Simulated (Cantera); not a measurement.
What does this Cantera script print?

```python
import numpy as np
import cantera as ct

gas_names = """
    C CCL CCL2 CCL3 CCL4 CH CHCL CHCL3 CH2 CH2CL2 CH3 CH3CL CH4 C2 C2CL2 C2CL4 C2CL6 C2H C2HCL
    C2H2,acetylene C2H2,vinylidene C2H3,vinyl C2H4 C2H5 C2H6 C3 C3H3,propargyl C3H4,allene C3H4,propyne
    C3H4,cyclo- C3H5,allyl C3H6,propylene C3H6,cyclo- C3H7,n-propyl C3H7,i-propyl C3H8 C4 C4H2
    C4H4,1,3-cyclo- C4H6,butadiene C4H6,2-butyne C4H6,cyclo- C4H8,1-butene C4H8,cis2-buten
    C4H8,tr2-butene C4H8,isobutene C4H8,cyclo- C4H9,n-butyl C4H9,i-butyl C4H9,s-butyl C4H9,t-butyl
    C4H10,isobutane C4H10,n-butane C5 C5H6,1,3cyclo- C5H8,cyclo- C5H10,1-pentene C5H10,cyclo-
    C5H11,pentyl C5H11,t-pentyl C5H12,n-pentane C5H12,i-pentane CH3C(CH3)2CH3 C6H2 C6H5,phenyl C6H6
    C6H10,cyclo- C6H12,1-hexene C6H12,cyclo- C6H13,n-hexyl C7H7,benzyl C7H8 C7H14,1-heptene
    C7H15,n-heptyl C7H16,n-heptane C8H8,styrene C8H10,ethylbenz C8H16,1-octene C8H17,n-octyl
    C8H18,isooctane C8H18,n-octane C9H19,n-nonyl C10H8,naphthale C10H21,n-decyl C12H9,o-bipheny
    C12H10,bipheny CL CL2 H HCL H2 Si SiC SiC2 SiC4H12 SiCL SiCL2 SiCL3 SiCL4 SiH SiHCL3 SiH2 SiH2CL2
    SiH3 SiH3CL SiH4 Si2 Si2C Si3
""".split()
cond_names = """
    C(gr) C6H6(L) C7H8(L) C8H18(L),n-octa Si(cr) Si(L) SiC(b)
""".split()


def load(file, names, dense=False):
    # The tables refer to 1 bar. Condensed volumes are neglected.
    table = {s.name: s for s in ct.Species.list_from_file(file)}
    out = []
    for n in names:
        d = dict(table[n].input_data)
        d["thermo"] = dict(d["thermo"], **{"reference-pressure": 1e5})
        if dense:
            d["equation-of-state"] = {"model": "constant-volume", "density": "1e6 g/cm^3"}
        out.append(ct.Species.from_dict(d))
    return out


gas = ct.Solution(thermo="ideal-gas", species=load("nasa_gas.yaml", gas_names))
cond = {s.name: ct.Solution(thermo="fixed-stoichiometry", species=[s], name=s.name)
        for s in load("nasa_condensed.yaml", cond_names, dense=True)}
atoms = {
    'SiHCl3': {'Si': 1, 'H': 1, 'CL': 3},
    'H2': {'H': 2},
    'C2H4': {'C': 2, 'H': 4},
}
top_T = {'C(gr)': 4500, 'SiC(b)': 3050}  # K; cautious upper limits of use, not melting points


def equilibrate(T, P, feed):
    n = {}
    for name, mol in feed.items():
        for a, k in atoms[name].items():
            n[a] = n.get(a, 0.0) + k * mol
    gas.TPX = T, P, n
    mass = sum(n.values()) * gas.mean_molecular_weight
    gas.equilibrate("TP")
    valid = [c for c in cond.values() if c.min_temp <= T <= top_T.get(c.name, c.max_temp)]
    mix = ct.Mixture([(gas, mass / gas.mean_molecular_weight)] + [(c, 0.0) for c in valid])
    mix.T, mix.P = T, P
    mix.equilibrate("TP", solver="vcs", rtol=1e-11, max_steps=5000)
    return mix


results = []
feed = {'SiHCl3': 1, 'H2': 8.8, 'C2H4': 0.54}  # mol
P = 9900  # Pa
for T in [2023, 2048, 2073, 2098, 2123, 2148, 2173, 2198, 2223, 2248, 2273, 2298, 2323, 2348]:
    mix = equilibrate(T, P, feed)
    results.append((T, P, feed, dict(zip(mix.species_names, mix.species_moles))))
    x = sorted(zip(gas.X, gas.species_names), reverse=True)
    print(f"T = {T:g} K  P = {P:g} Pa  gas = {mix.phase_moles(0):.4g} mol")
    print("   x: " + "  ".join(f"{s} {v:.3e}" for v, s in x if v > 0.001))
    print("   condensed (mol): " + ("  ".join(f"{mix.phase(i).name} {mix.phase_moles(i):.4g}"
          for i in range(1, mix.n_phases) if mix.phase_moles(i) > 1e-12) or "none"))
```

Result:

```
T = 2023 K  P = 9900 Pa  gas = 11.92 mol
   x: H2 7.525e-01  HCL 2.303e-01  SiCL2 9.802e-03  H 5.236e-03  CL 1.190e-03
   condensed (mol): C(gr) 0.1841  SiC(b) 0.8795
T = 2048 K  P = 9900 Pa  gas = 11.93 mol
   x: H2 7.520e-01  HCL 2.290e-01  SiCL2 1.030e-02  H 6.172e-03  CL 1.391e-03
   condensed (mol): C(gr) 0.1877  SiC(b) 0.8731
T = 2073 K  P = 9900 Pa  gas = 11.93 mol
   x: H2 7.515e-01  HCL 2.275e-01  SiCL2 1.080e-02  H 7.246e-03  CL 1.620e-03
   condensed (mol): C(gr) 0.1912  SiC(b) 0.8664
T = 2098 K  P = 9900 Pa  gas = 11.94 mol
   x: H2 7.507e-01  HCL 2.261e-01  SiCL2 1.131e-02  H 8.474e-03  CL 1.878e-03  C2H2,acetylene 1.072e-03
   condensed (mol): C(gr) 0.1944  SiC(b) 0.8594
T = 2123 K  P = 9900 Pa  gas = 11.95 mol
   x: H2 7.498e-01  HCL 2.245e-01  SiCL2 1.181e-02  H 9.873e-03  CL 2.170e-03  C2H2,acetylene 1.242e-03
   condensed (mol): C(gr) 0.1974  SiC(b) 0.8522
T = 2148 K  P = 9900 Pa  gas = 11.97 mol
   x: H2 7.487e-01  HCL 2.229e-01  SiCL2 1.231e-02  H 1.146e-02  CL 2.497e-03  C2H2,acetylene 1.434e-03
   condensed (mol): C(gr) 0.2003  SiC(b) 0.8445
T = 2173 K  P = 9900 Pa  gas = 11.98 mol
   x: H2 7.474e-01  HCL 2.212e-01  H 1.326e-02  SiCL2 1.281e-02  CL 2.863e-03  C2H2,acetylene 1.649e-03
   condensed (mol): C(gr) 0.2029  SiC(b) 0.8364
T = 2198 K  P = 9900 Pa  gas = 12 mol
   x: H2 7.458e-01  HCL 2.194e-01  H 1.528e-02  SiCL2 1.330e-02  CL 3.272e-03  C2H2,acetylene 1.890e-03
   condensed (mol): C(gr) 0.2054  SiC(b) 0.8276
T = 2223 K  P = 9900 Pa  gas = 12.02 mol
   x: H2 7.440e-01  HCL 2.175e-01  H 1.756e-02  SiCL2 1.379e-02  CL 3.726e-03  C2H2,acetylene 2.159e-03
   condensed (mol): C(gr) 0.2078  SiC(b) 0.818
T = 2248 K  P = 9900 Pa  gas = 12.04 mol
   x: H2 7.418e-01  HCL 2.155e-01  H 2.011e-02  SiCL2 1.426e-02  CL 4.229e-03  C2H2,acetylene 2.457e-03
   condensed (mol): C(gr) 0.2103  SiC(b) 0.8073
T = 2273 K  P = 9900 Pa  gas = 12.07 mol
   x: H2 7.392e-01  HCL 2.133e-01  H 2.295e-02  SiCL2 1.473e-02  CL 4.783e-03  C2H2,acetylene 2.787e-03
   condensed (mol): C(gr) 0.2128  SiC(b) 0.7953
T = 2298 K  P = 9900 Pa  gas = 12.1 mol
   x: H2 7.363e-01  HCL 2.111e-01  H 2.612e-02  SiCL2 1.517e-02  CL 5.393e-03  C2H2,acetylene 3.150e-03  Si 1.320e-03
   condensed (mol): C(gr) 0.2157  SiC(b) 0.7816
T = 2323 K  P = 9900 Pa  gas = 12.13 mol
   x: H2 7.329e-01  HCL 2.087e-01  H 2.963e-02  SiCL2 1.560e-02  CL 6.062e-03  C2H2,acetylene 3.548e-03  Si 1.762e-03  SiCL 1.049e-03
   condensed (mol): C(gr) 0.2191  SiC(b) 0.7656
T = 2348 K  P = 9900 Pa  gas = 12.17 mol
   x: H2 7.289e-01  HCL 2.061e-01  H 3.351e-02  SiCL2 1.601e-02  CL 6.791e-03  C2H2,acetylene 3.983e-03  Si 2.336e-03  SiCL 1.261e-03
   condensed (mol): C(gr) 0.2233  SiC(b) 0.7466
```

Equilibrium computed with Cantera from the NASA thermochemical tables; the gas is ideal and each condensed phase is pure. The tables' values for SiCl, SiCl3 are old estimates; treat these amounts as uncertain. Gases not in the tables: Si2H6 and higher silanes.
